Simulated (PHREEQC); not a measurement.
**Hard or scaling water: an equilibrium model**

Dissolve 0.025 mol SrCl2, 0.0085 mol Na2SO4 and 1.2e-06 mol H4SiO4 per kg of water at 25 °C and 50 atm. Closed to the air; pH follows from the charge balance.

The numbers come from PHREEQC with the ion-association model, phreeqc.dat.

```json
{
  "pH": "7.00",
  "ionic_strength": "0.0872 mol/kgw",
  "specific_conductance": "6340 µS/cm",
  "density": "1.004 g/cm³"
}
```

```tsv
species	molality	activity	log γ
Cl-	0.0500	0.0388	-0.110
Sr+2	0.0218	0.00892	-0.387
Na+	0.0168	0.0134	-0.101
SO4-2	0.00511	0.00199	-0.408
SrSO4	0.00323	0.00329	0.009
NaSO4-	0.000167	0.000133	-0.099
H4SiO4	1.20e-6	1.22e-6	0.009
OH-	1.36e-7	1.05e-7	-0.112
H+	1.21e-7	1.00e-7	-0.080
HSO4-	2.35e-8	1.85e-8	-0.103
SrOH+	5.76e-9	4.56e-9	-0.101
```

Precipitation was switched off in this run. Examples of supersaturated solids here: Celestite. Others may be too. Species that the database lacks are ignored. Under pressure, the constants of complexes without a molar volume in the database are unreliable.
